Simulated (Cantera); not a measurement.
Feed: 1 mol CHF₃, 0.31 mol H₂, equilibrated at 3450 K and 57.0 mbar.

These are equilibrium values from Cantera (NASA tables, ideal gas, pure condensed phases), not measurements of a reactor. Candidate condensed phases: C, C₆H₆, C₇H₈, C₈H₁₈; 95 gas species. Kinetics and transport are ignored.

Base state: HF 0.395, F 0.392, H 0.0617, C₃ 0.0572, CF 0.0555, C 0.0201, C₂ 0.0116, CF₂ 0.00418 (mole fractions); condensed: gas only.

**Question.** What changes in the equilibrium state with this change: CHF₃ replaced by CCl₄?

**Answer.** 
```csv
species,before,after
Cl,0,0.792
H,0.0617,0.0970
C₃,0.0572,0.0514
HF,0.395,0
F,0.392,0
CF,0.0555,0
HCl,0,0.0238
C₂,0.0116,0.0108
C,0.0201,0.0194
CF₂,0.00418,0
CCl,0,0.000191
Cl₂,0,0.000102
C₂HCl,0,4.46e-5
C₂HF,3.94e-5,0
```
The tables' values for CCl are old estimates; treat these amounts as uncertain.

**Question.** What changes in the equilibrium state with this change: temperature from 3450 K to 1800 K?

**Answer.** 
```
species             before     after
----------------  --------  --------
HF                   0.395     0.823
CF₄                1.70e-8     0.173
CF₂                0.00418   0.00307
F                    0.392  0.000751
C₃                  0.0572     <1e-9
C                   0.0201     <1e-9
C₂                  0.0116     <1e-9
H                   0.0617   4.11e-7
CF                  0.0555   1.16e-6
C₂H                0.00107     <1e-9
C₅                 0.00103     <1e-9
C₄                0.000328     <1e-9
C₂H₂ (acetylene)   4.55e-5     <1e-9
C(graphite), mol         0     0.652
```
Gases not in the tables: C₂F₆ and larger saturated fluorocarbons.
